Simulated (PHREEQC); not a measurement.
Part of a PHREEQC output (ion-association model, phreeqc.dat) (species under 1e-09 mol/kgw left out):

```
Initial solution 1.

-----------------------------Solution composition------------------------------

	Elements           Molality       Moles

	F                 1.714e-03   1.714e-03
	N(5)              1.900e-04   1.900e-04
	P                 5.300e-03   5.300e-03
	Si                1.900e-05   1.900e-05

----------------------------Description of solution----------------------------

                                       pH  =   2.464      Charge balance
                                       pe  =   4.000
    Specific Conductance (µS/cm,  50°C)  = 2185
                        Density (g/cm³)  =   0.98836
                               Volume (L)  =   1.01235
                        Activity of water  =   1.000
                 Ionic strength (mol/kgw)  =   3.657e-03
                       Mass of water (kg)  =   1.000e+00
                 Total alkalinity (eq/kg)  =  -7.204e-03
                       Temperature (°C)  =  50.00
                  Electrical balance (eq)  =   5.746e-18
 Percent error, 100*(Cat-|An|)/(Cat+|An|)  =   0.00
                               Iterations  =   9
                                  Total H  = 1.110303e+02
                                  Total O  = 5.552806e+01

----------------------------Distribution of species----------------------------

                                               Log       Log       Log    mole V
   Species          Molality    Activity  Molality  Activity     Gamma  cm³/mol

   H+              3.657e-03   3.433e-03    -2.437    -2.464    -0.027      0.00
   H2O             5.551e+01   9.998e-01     1.744    -0.000     0.000     18.23
F             1.714e-03
   HF              1.514e-03   1.516e-03    -2.820    -2.819     0.000     13.33
   F-              1.969e-04   1.837e-04    -3.706    -3.736    -0.030     -1.48
   HF2-            1.293e-06   1.207e-06    -5.888    -5.918    -0.030     22.65
   SiF6-2          2.408e-08   1.837e-08    -7.618    -7.736    -0.117     43.24
N(5)          1.900e-04
   NO3-            1.900e-04   1.771e-04    -3.721    -3.752    -0.030     31.20
P             5.300e-03
   H2PO4-          3.268e-03   3.056e-03    -2.486    -2.515    -0.029     32.56
   H3PO4           2.032e-03   2.034e-03    -2.692    -2.692     0.000     48.41
   HPO4-2          8.243e-08   6.289e-08    -7.084    -7.201    -0.117      5.57
Si            1.900e-05
   H4SiO4          1.898e-05   1.899e-05    -4.722    -4.721     0.000     50.51
   SiF6-2          2.408e-08   1.837e-08    -7.618    -7.736    -0.117     43.24

------------------------------Saturation indices-------------------------------

  Phase               SI** log IAP   log K(323 K,   1 atm)

  Chalcedony       -1.44     -4.72   -3.28  SiO2
  H2(g)           -13.04    -16.18   -3.14  H2
  H2O(g)           -0.92     -0.00    0.92  H2O
  O2(g)           -49.55    -52.58   -3.03  O2
  Quartz           -1.08     -4.72   -3.64  SiO2
  SiO2(a)          -2.20     -4.72   -2.52  SiO2

**For a gas, SI = log10(fugacity). Fugacity = pressure * phi / 1 atm.
  For ideal gases, phi = 1.
```

Question: What share of the P does its main species hold, and what mean charge does dissolved P carry?

Answer: H2PO4- holds 62 % of the P; over all its species the charge per P is -0.62.

Precipitation was switched off in this run. Away from 25 °C the constants follow the database's enthalpies or fits; those with neither stay at their 25 °C values. SiF6-2 is the database's only silicon fluoride. Rows of some solids may be left out of the saturation table. The pe isn't typed and stays at its default of 4, so the indices of metals, sulfur and redox gases mean little. Solids whose constants lack an enthalpy keep their 25 °C log K in the table.
